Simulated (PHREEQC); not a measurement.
PHREEQC input (ion-association model, wateq4f.dat):

```
SOLUTION_MASTER_SPECIES
  Tma  Tma+  0  Tma  74.145  # tetramethylammonium, taken as a free cation
SOLUTION_SPECIES
  Tma+ = Tma+
    -log_k 0
    -gamma 4.0 0
SOLUTION 1
  temp 28
  units mol/kgw
  pH 7 charge
  F 0.805048
  Tma 4.8e-05
  Si 0.13
END
```

Output (species under 1e-12 mol/kgw left out):

```
Initial solution 1.

-----------------------------Solution composition------------------------------

	Elements           Molality       Moles

	F                 8.050e-01   8.050e-01
	Si                1.300e-01   1.300e-01
	Tma               4.800e-05   4.800e-05

----------------------------Description of solution----------------------------

                                       pH  =   0.697      Charge balance
                                       pe  =   4.000
                        Activity of water  =   0.993
                 Ionic strength (mol/kgw)  =   3.899e-01
                       Mass of water (kg)  =   1.000e+00
                 Total alkalinity (eq/kg)  =  -8.050e-01
                       Temperature (°C)  =  28.00
                  Electrical balance (eq)  =   6.737e-16
 Percent error, 100*(Cat-|An|)/(Cat+|An|)  =   0.00
                               Iterations  =  12
                                  Total H  = 1.112979e+02
                                  Total O  = 5.550647e+01

----------------------------Distribution of species----------------------------

                                               Log       Log       Log    mole V
   Species          Molality    Activity  Molality  Activity     Gamma  cm³/mol

   H+              2.600e-01   2.007e-01    -0.585    -0.697    -0.112      0.00
   H2O             5.551e+01   9.930e-01     1.744    -0.003     0.000     18.08
F             8.050e-01
   SiF6-2          1.299e-01   3.034e-02    -0.886    -1.518    -0.632     (0)
   HF              2.266e-02   2.479e-02    -1.645    -1.606     0.039     (0)
   H2F2            1.313e-03   1.437e-03    -2.882    -2.843     0.039     (0)
   F-              1.198e-04   7.801e-05    -3.922    -4.108    -0.186     (0)
   HF2-            1.165e-05   7.587e-06    -4.934    -5.120    -0.186     (0)
Si            1.300e-01
   SiF6-2          1.299e-01   3.034e-02    -0.886    -1.518    -0.632     (0)
   H4SiO4          6.403e-05   7.005e-05    -4.194    -4.155     0.039     (0)
Tma           4.800e-05
   Tma+            4.800e-05   3.203e-05    -4.319    -4.494    -0.176     (0)

------------------------------Saturation indices-------------------------------

  Phase               SI** log IAP   log K(301 K,   1 atm)

  Chalcedony       -0.63     -4.15   -3.52  SiO2
  Cristobalite     -0.60     -4.15   -3.55  SiO2
  H2(g)            -9.39    -12.56   -3.16  H2
  H2O(g)           -1.44     -0.00    1.43  H2O
  O2(g)           -63.40    -66.31   -2.91  O2
  Quartz           -0.21     -4.15   -3.94  SiO2
  Silicagel        -1.16     -4.15   -2.99  SiO2
  SiO2(a)          -1.46     -4.15   -2.69  SiO2

**For a gas, SI = log10(fugacity). Fugacity = pressure * phi / 1 atm.
  For ideal gases, phi = 1.
```

Precipitation was switched off in this run. (CH3)4N+ isn't in the database: it is added as a free cation with an ion size of 4 Å. SiF6-2 is the database's only silicon fluoride. Rows of some solids may be left out of the saturation table. The pe isn't typed and stays at its default of 4, so the indices of metals, sulfur and redox gases mean little.
